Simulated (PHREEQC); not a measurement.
Part of a PHREEQC output (ion-association model, phreeqc.dat) (species under 1e-09 mol/kgw left out):

```
Initial solution 1.

-----------------------------Solution composition------------------------------

	Elements           Molality       Moles

	Cl                1.800e-01   1.800e-01
	Cu(2)             9.000e-02   9.000e-02
	N(5)              4.550e-04   4.550e-04

----------------------------Description of solution----------------------------

                                       pH  =   3.443      Charge balance
                                       pe  =   4.000
    Specific Conductance (µS/cm,  25°C)  = 15222
                        Density (g/cm³)  =   1.00800
                               Volume (L)  =   1.00410
                        Activity of water  =   0.996
                 Ionic strength (mol/kgw)  =   2.473e-01
                       Mass of water (kg)  =   1.000e+00
                 Total alkalinity (eq/kg)  =  -4.550e-04
                       Temperature (°C)  =  25.00
                  Electrical balance (eq)  =   1.164e-09
 Percent error, 100*(Cat-|An|)/(Cat+|An|)  =   0.00
                               Iterations  =   8
                                  Total H  = 1.110129e+02
                                  Total O  = 5.550758e+01

----------------------------Distribution of species----------------------------

                                               Log       Log       Log    mole V
   Species          Molality    Activity  Molality  Activity     Gamma  cm³/mol

   H+              4.573e-04   3.610e-04    -3.340    -3.443    -0.103      0.00
   H2O             5.551e+01   9.956e-01     1.744    -0.002     0.000     18.07
Cl            1.800e-01
   Cl-             1.682e-01   1.177e-01    -0.774    -0.929    -0.155     18.50
   CuCl+           1.090e-02   7.657e-03    -1.963    -2.116    -0.153      1.22
   CuCl2           4.572e-04   4.840e-04    -3.340    -3.315     0.025     31.02
   CuCl3-          2.877e-07   2.021e-07    -6.541    -6.694    -0.153     (0)
Cu(2)         9.000e-02
   Cu+2            7.864e-02   2.417e-02    -1.104    -1.617    -0.512    -25.69
   CuCl+           1.090e-02   7.657e-03    -1.963    -2.116    -0.153      1.22
   CuCl2           4.572e-04   4.840e-04    -3.340    -3.315     0.025     31.02
   CuOH+           9.490e-07   6.666e-07    -6.023    -6.176    -0.153     (0)
   Cu2(OH)2+2      6.532e-07   1.945e-07    -6.185    -6.711    -0.526     (0)
   CuCl3-          2.877e-07   2.021e-07    -6.541    -6.694    -0.153     (0)
   Cu(OH)2         3.629e-09   3.841e-09    -8.440    -8.416     0.025     (0)
N(5)          4.550e-04
   NO3-            4.550e-04   3.075e-04    -3.342    -3.512    -0.170     29.95

------------------------------Saturation indices-------------------------------

  Phase               SI** log IAP   log K(298 K,   1 atm)

  H2(g)           -14.93    -18.04   -3.10  H2
  H2O(g)           -1.50     -0.00    1.50  H2O
  O2(g)           -53.42    -56.31   -2.89  O2

**For a gas, SI = log10(fugacity). Fugacity = pressure * phi / 1 atm.
  For ideal gases, phi = 1.
```

Question: What share of the Cu does its main species hold, and what mean charge does dissolved Cu carry?

Answer: Cu+2 holds 87 % of the Cu; over all its species the charge per Cu is 1.87.

Precipitation was switched off in this run. Species that the database lacks are ignored. Rows of some solids may be left out of the saturation table. The pe isn't typed and stays at its default of 4, so the indices of metals, sulfur and redox gases mean little. The printed conductance leaves out ions that have no diffusion coefficient in the database.
